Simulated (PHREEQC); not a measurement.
A made-up water analysis in mmol/kgw, 20 °C, pH 1.86, pe 12.9: Na 131; K 0.666; Ca 6.56; Mg 1.83; Cl 43; S(6) 64.9; Ba 0.02; Cu(2) 2.39; Cd 0.112; Mn(2) 0.74.

Cl is adjusted to close the charge balance.
Valence states are taken as typed.

Model: ion-association model, wateq4f.dat, run in PHREEQC.

Task: Give the saturation index SI = log(IAP/K) of Barite (BaSO4), Epsomite (MgSO4:7H2O), Mirabilite (Na2SO4:10H2O), before anything precipitates. Which could form?

Result: Barite +2.46; Epsomite -3.25; Mirabilite -2.71. Supersaturated: Barite. (pH 1.86.)

A positive SI says that a solid can form, not how fast.
